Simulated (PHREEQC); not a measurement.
PHREEQC input (ion-association model, phreeqc.dat):

```
SOLUTION 1
  temp 25
  units mmol/kgw
  pH 7 charge
  F 8.8
  Li 8.8
  S(6) 0.78
  Na 1.56
  Br 0.13
  K 0.13
END
```

Output (species under 1e-10 mol/kgw left out):

```
Initial solution 1.

-----------------------------Solution composition------------------------------

	Elements           Molality       Moles

	Br                1.300e-04   1.300e-04
	F                 8.800e-03   8.800e-03
	K                 1.300e-04   1.300e-04
	Li                8.800e-03   8.800e-03
	Na                1.560e-03   1.560e-03
	S(6)              7.800e-04   7.800e-04

----------------------------Description of solution----------------------------

                                       pH  =   7.536      Charge balance
                                       pe  =   4.000
    Specific Conductance (µS/cm,  25°C)  = 957
                        Density (g/cm³)  =   0.99741
                               Volume (L)  =   1.00296
                        Activity of water  =   1.000
                 Ionic strength (mol/kgw)  =   1.122e-02
                       Mass of water (kg)  =   1.000e+00
                 Total alkalinity (eq/kg)  =  -4.638e-19
                       Temperature (°C)  =  25.00
                  Electrical balance (eq)  =   1.670e-17
 Percent error, 100*(Cat-|An|)/(Cat+|An|)  =   0.00
                               Iterations  =   4
                                  Total H  = 1.110124e+02
                                  Total O  = 5.550934e+01

----------------------------Distribution of species----------------------------

                                               Log       Log       Log    mole V
   Species          Molality    Activity  Molality  Activity     Gamma  cm³/mol

   OH-             3.881e-07   3.474e-07    -6.411    -6.459    -0.048     -4.03
   H+              3.202e-08   2.913e-08    -7.495    -7.536    -0.041      0.00
   H2O             5.551e+01   9.997e-01     1.744    -0.000     0.000     18.07
Br            1.300e-04
   Br-             1.300e-04   1.162e-04    -3.886    -3.935    -0.049     24.63
F             8.800e-03
   F-              8.793e-03   7.870e-03    -2.056    -2.104    -0.048     -1.25
   NaF             6.292e-06   6.308e-06    -5.201    -5.200     0.001      7.26
   HF              3.429e-07   3.438e-07    -6.465    -6.464     0.001     12.50
   HF2-            1.157e-08   1.038e-08    -7.937    -7.984    -0.047     22.13
K             1.300e-04
   K+              1.296e-04   1.160e-04    -3.888    -3.936    -0.048      9.07
   KSO4-           4.478e-07   4.033e-07    -6.349    -6.394    -0.045     34.17
Li            8.800e-03
   Li+             8.781e-03   7.922e-03    -2.056    -2.101    -0.045     -1.34
   LiSO4-          1.902e-05   1.711e-05    -4.721    -4.767    -0.046     (0)
Na            1.560e-03
   Na+             1.550e-03   1.393e-03    -2.810    -2.856    -0.046     -1.37
   NaF             6.292e-06   6.308e-06    -5.201    -5.200     0.001      7.26
   NaSO4-          3.835e-06   3.454e-06    -5.416    -5.462    -0.045     14.38
S(6)          7.800e-04
   SO4-2           7.567e-04   4.948e-04    -3.121    -3.306    -0.185     14.79
   LiSO4-          1.902e-05   1.711e-05    -4.721    -4.767    -0.046     (0)
   NaSO4-          3.835e-06   3.454e-06    -5.416    -5.462    -0.045     14.38
   KSO4-           4.478e-07   4.033e-07    -6.349    -6.394    -0.045     34.17
   HSO4-           1.562e-09   1.401e-09    -8.806    -8.853    -0.047     40.35

------------------------------Saturation indices-------------------------------

  Phase               SI** log IAP   log K(298 K,   1 atm)

  H2(g)           -23.12    -26.22   -3.10  H2
  H2O(g)           -1.50     -0.00    1.50  H2O
  O2(g)           -37.05    -39.94   -2.89  O2

**For a gas, SI = log10(fugacity). Fugacity = pressure * phi / 1 atm.
  For ideal gases, phi = 1.
```

This is a speciation only: nothing precipitates in the calculation. Complexes and solids missing from the database can't appear. Rows of some solids may be left out of the saturation table. The pe isn't typed and stays at its default of 4, so the indices of metals, sulfur and redox gases mean little.
